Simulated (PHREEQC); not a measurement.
# Metal-bearing waste water (model solution)

Solution (5 °C): 0.035 mol FeCl3 and 5.4e-05 mol ZnCl2 per kg of water. Closed to the air; pH follows from the charge balance.

The numbers come from PHREEQC with the ion-association model, wateq4f.dat.

Problem. Give the saturation index SI = log(IAP/K) of Goethite (FeOOH), Hematite (Fe2O3), before anything precipitates. Which could form?

Solution. Goethite +4.10; Hematite +10.10. Supersaturated: Goethite, Hematite. (pH 2.15.)

Away from 25 °C the constants follow the database's enthalpies or fits; those with neither stay at their 25 °C values.
